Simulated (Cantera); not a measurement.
# CH3SiCl3 + HCl + H2 (silicon carbide growth)

Charge: 1 mol CH3SiCl3, 0.063 mol HCl, a varied amount of H2, at 10000 Pa.

Cantera equilibrium calculation (NASA polynomials, part measured and part estimated; ideal gas, pure solids and liquids). Candidate condensed phases: C, C6H6, C7H8, C8H18, Si, SiC; 109 gas species. The feed counts by its element totals alone. The tables' values for SiCl3 are old estimates. Kinetics and transport are ignored.

Q: Map the stable condensed phases over T = 1625, 1700, 1775, 1850, 1925, 2000, 2075, 2150, 2225, 2300, 2375 K and n(H2) in mol = 4, 6.5, 11, 17, 28, 44, 72, 120.

A: 
```
T in K \ n(H2) in mol
           4 6.5  11  17  28  44  72 120
   2375    A   A   A   A   B   B   B   B
   2300    A   A   A   A   B   B   B   B
   2225    A   A   A   A   B   B   B   B
   2150    A   A   A   A   B   B   B   B
   2075    A   A   A   A   B   B   B   B
   2000    A   A   A   A   B   B   B   B
   1925    A   A   A   A   A   B   B   B
   1850    A   A   A   A   A   B   B   B
   1775    A   A   A   A   A   B   B   B
   1700    A   A   A   A   A   A   B   B
   1625    A   A   A   A   A   B   B   B
```
A: C + SiC; B: SiC.
